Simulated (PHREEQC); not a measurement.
0.55 g of hydrous ferric oxide (600 m²/g; 0.2 weak and 0.005 strong sites per Fe, Dzombak-Morel constants, diffuse double layer) in 1 kg of water with 0.1 mol/kgw of an inert sodium salt and 3.5e-05 mol PbCl2, 0.00015 mol NiCl2 and 5.4e-05 mol CdCl2, at 25 °C; the pH is set by adding NaOH or the inert anion's acid. Oxygen alone is held at its pressure in air (log pO2 = -0.68). The system is closed to CO2. Precipitation was switched off in this run.

All values are PHREEQC results (ion-association model, wateq4f.dat), not measurements.

```json
[
 {"pH": "3", "Pb sorbed (%)": "2.4", "Ni sorbed (%)": "0.0", "Cd sorbed (%)": "0.0", "surface charge σ (C/m²)": "0.363", "surface potential ψ (mV)": "152"},
 {"pH": "3.38", "Pb sorbed (%)": "11.2", "Ni sorbed (%)": "0.0", "Cd sorbed (%)": "0.0", "surface charge σ (C/m²)": "0.355", "surface potential ψ (mV)": "151"},
 {"pH": "3.75", "Pb sorbed (%)": "32.4", "Ni sorbed (%)": "0.0", "Cd sorbed (%)": "0.0", "surface charge σ (C/m²)": "0.338", "surface potential ψ (mV)": "149"},
 {"pH": "4.12", "Pb sorbed (%)": "57.4", "Ni sorbed (%)": "0.0", "Cd sorbed (%)": "0.0", "surface charge σ (C/m²)": "0.312", "surface potential ψ (mV)": "145"},
 {"pH": "4.5", "Pb sorbed (%)": "75.2", "Ni sorbed (%)": "0.0", "Cd sorbed (%)": "0.0", "surface charge σ (C/m²)": "0.274", "surface potential ψ (mV)": "138"},
 {"pH": "4.88", "Pb sorbed (%)": "85.2", "Ni sorbed (%)": "0.1", "Cd sorbed (%)": "0.0", "surface charge σ (C/m²)": "0.231", "surface potential ψ (mV)": "130"},
 {"pH": "5.25", "Pb sorbed (%)": "91.8", "Ni sorbed (%)": "0.2", "Cd sorbed (%)": "0.1", "surface charge σ (C/m²)": "0.189", "surface potential ψ (mV)": "119"},
 {"pH": "5.62", "Pb sorbed (%)": "96.7", "Ni sorbed (%)": "0.7", "Cd sorbed (%)": "0.4", "surface charge σ (C/m²)": "0.150", "surface potential ψ (mV)": "108"},
 {"pH": "6", "Pb sorbed (%)": "99.0", "Ni sorbed (%)": "2.7", "Cd sorbed (%)": "1.4", "surface charge σ (C/m²)": "0.115", "surface potential ψ (mV)": "95"},
 {"pH": "6.38", "Pb sorbed (%)": "99.7", "Ni sorbed (%)": "10.5", "Cd sorbed (%)": "5.4", "surface charge σ (C/m²)": "0.086", "surface potential ψ (mV)": "81"},
 {"pH": "6.75", "Pb sorbed (%)": "99.9", "Ni sorbed (%)": "30.8", "Cd sorbed (%)": "16.7", "surface charge σ (C/m²)": "0.065", "surface potential ψ (mV)": "68"},
 {"pH": "7.12", "Pb sorbed (%)": "100.0", "Ni sorbed (%)": "61.0", "Cd sorbed (%)": "40.2", "surface charge σ (C/m²)": "0.050", "surface potential ψ (mV)": "56"},
 {"pH": "7.5", "Pb sorbed (%)": "100.0", "Ni sorbed (%)": "85.0", "Cd sorbed (%)": "70.4", "surface charge σ (C/m²)": "0.036", "surface potential ψ (mV)": "44"},
 {"pH": "7.88", "Pb sorbed (%)": "100.0", "Ni sorbed (%)": "95.7", "Cd sorbed (%)": "90.4", "surface charge σ (C/m²)": "0.022", "surface potential ψ (mV)": "29"},
 {"pH": "8.25", "Pb sorbed (%)": "100.0", "Ni sorbed (%)": "99.0", "Cd sorbed (%)": "97.5", "surface charge σ (C/m²)": "0.009", "surface potential ψ (mV)": "13"},
 {"pH": "8.62", "Pb sorbed (%)": "100.0", "Ni sorbed (%)": "99.8", "Cd sorbed (%)": "99.4", "surface charge σ (C/m²)": "-0.003", "surface potential ψ (mV)": "-4"},
 {"pH": "9", "Pb sorbed (%)": "100.0", "Ni sorbed (%)": "99.9", "Cd sorbed (%)": "99.9", "surface charge σ (C/m²)": "-0.017", "surface potential ψ (mV)": "-22"}
]
```

The oxide is taken as insoluble; below pH 4 it would dissolve.
